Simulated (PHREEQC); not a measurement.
PHREEQC input (ion-association model, phreeqc.dat):

```
SOLUTION 1
  temp 55
  units mol/kgw
  pH 7 charge
  C(4) 0.0003
  S(6) 0.18
  Mg 0.18
END
```

Output (species under 1e-12 mol/kgw left out):

```
Initial solution 1.

-----------------------------Solution composition------------------------------

	Elements           Molality       Moles

	C(4)              3.000e-04   3.000e-04
	Mg                1.800e-01   1.800e-01
	S(6)              1.800e-01   1.800e-01

----------------------------Description of solution----------------------------

                                       pH  =   5.166      Charge balance
                                       pe  =   4.000
    Specific Conductance (µS/cm,  55°C)  = 16092
                        Density (g/cm³)  =   1.00644
                               Volume (L)  =   1.01514
                        Activity of water  =   0.996
                 Ionic strength (mol/kgw)  =   2.321e-01
                       Mass of water (kg)  =   1.000e+00
                 Total alkalinity (eq/kg)  =  -1.771e-15
                       Total CO2 (mol/kg)  =   3.000e-04
                       Temperature (°C)  =  55.00
                  Electrical balance (eq)  =  -6.063e-11
 Percent error, 100*(Cat-|An|)/(Cat+|An|)  =  -0.00
                               Iterations  =   7
                                  Total H  = 1.110125e+02
                                  Total O  = 5.622685e+01

----------------------------Distribution of species----------------------------

                                               Log       Log       Log    mole V
   Species          Molality    Activity  Molality  Activity     Gamma  cm³/mol

   H+              8.718e-06   6.824e-06    -5.060    -5.166    -0.106      0.00
   OH-             1.568e-08   1.068e-08    -7.805    -7.971    -0.167     -3.04
   H2O             5.551e+01   9.959e-01     1.744    -0.002     0.000     18.28
C(4)          3.000e-04
   CO2             2.632e-04   2.776e-04    -3.580    -3.557     0.023     35.92
   HCO3-           2.889e-05   2.096e-05    -4.539    -4.679    -0.139     26.73
   MgHCO3+         7.920e-06   5.499e-06    -5.101    -5.260    -0.158      6.20
   MgCO3           5.551e-09   5.855e-09    -8.256    -8.232     0.023    -17.10
   (CO2)2          3.090e-09   3.260e-09    -8.510    -8.487     0.023     71.84
   CO3-2           7.719e-10   2.139e-10    -9.112    -9.670    -0.557     -3.66
Mg            1.800e-01
   MgSO4           1.220e-01   1.287e-01    -0.914    -0.891     0.023      6.63
   Mg+2            5.803e-02   1.809e-02    -1.236    -1.742    -0.506    -21.76
   MgHCO3+         7.920e-06   5.499e-06    -5.101    -5.260    -0.158      6.20
   MgOH+           1.506e-07   1.124e-07    -6.822    -6.949    -0.127     (0)
   MgCO3           5.551e-09   5.855e-09    -8.256    -8.232     0.023    -17.10
S(6)          1.800e-01
   MgSO4           1.220e-01   1.287e-01    -0.914    -0.891     0.023      6.63
   SO4-2           5.801e-02   1.503e-02    -1.237    -1.823    -0.586     18.32
   HSO4-           2.827e-05   2.058e-05    -4.549    -4.687    -0.138     41.87

------------------------------Saturation indices-------------------------------

  Phase               SI** log IAP   log K(328 K,   1 atm)

  CO2(g)           -1.81     -3.56   -1.75  CO2
  H2(g)           -18.46    -21.60   -3.14  H2
  H2O(g)           -0.81     -0.00    0.81  H2O
  O2(g)           -37.34    -40.39   -3.05  O2

**For a gas, SI = log10(fugacity). Fugacity = pressure * phi / 1 atm.
  For ideal gases, phi = 1.
```

No solid was allowed to form. Away from 25 °C the constants follow the database's enthalpies or fits; those with neither stay at their 25 °C values. Rows of some solids may be left out of the saturation table. The pe isn't typed and stays at its default of 4, so the indices of metals, sulfur and redox gases mean little. Solids whose constants lack an enthalpy keep their 25 °C log K in the table.
